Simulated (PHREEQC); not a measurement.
H3PO4 is added in steps, without added water, to 1 kg of water holding 16 mmol/kgw KOH and 0.33 mmol/kgw H4SiO4, at 85 °C. Oxygen alone is held at its pressure in air (log pO2 = -0.68). The system is closed to CO2. Precipitation was switched off in this run.

Base run: PHREEQC, ion-association model, wateq4f.dat. Each further column changes one thing. The table gives H3SiO4- (mol/kgw).

```tsv
H3PO4 added (mol)	base	Debye-Hückel limiting law	Davies equation for every ion	metal-ligand complexes left out	all activity coefficients set to 1
0	0.000300	0.000298	0.000299	0.000300	0.000304
0.002563	0.000302	0.000300	0.000301	0.000302	0.000305
0.007687	0.000165	0.000163	0.000165	0.000165	0.000168
0.01025	2.35e-6	2.16e-6	2.31e-6	2.38e-6	3.13e-6
0.01537	8.27e-8	7.75e-8	8.17e-8	8.41e-8	1.07e-7
0.01794	6.19e-10	6.25e-10	6.19e-10	6.19e-10	5.79e-10
0.02306	1.80e-10	1.82e-10	1.80e-10	1.80e-10	1.66e-10
0.02562	1.35e-10	1.37e-10	1.35e-10	1.35e-10	1.24e-10
0.03075	9.19e-11	9.34e-11	9.21e-11	9.19e-11	8.42e-11
0.03331	7.99e-11	8.13e-11	8.01e-11	7.99e-11	7.30e-11
0.03844	6.40e-11	6.52e-11	6.42e-11	6.40e-11	5.81e-11
0.041	5.85e-11	5.96e-11	5.86e-11	5.85e-11	5.30e-11
```

H3PO4, which wateq4f.dat lacks, is added to it with the constant of phreeqc.dat. At this temperature some constants are extrapolated from 25 °C, and those without enthalpy data are left unchanged.
